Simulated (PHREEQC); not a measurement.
Dissolve 2.4 mmol/kgw FeCl3, 0.054 mmol/kgw CuCl2, 0.51 mmol/kgw HCl and 3.6 mmol/kgw Na2SO4 at 10 °C. It is in equilibrium with CO2 at log p = 0 (atm). Otherwise closed; pH follows from the charge balance.

All values are PHREEQC results (ion-association model, phreeqc.dat), not measurements.

Give the saturation index SI = log(IAP/K) of Goethite (FeOOH), Hematite (Fe2O3), before anything precipitates. Which could form?

Goethite +5.50; Hematite +12.94. Supersaturated: Goethite, Hematite. (pH 2.99.)

At this temperature some constants are extrapolated from 25 °C, and those without enthalpy data are left unchanged.
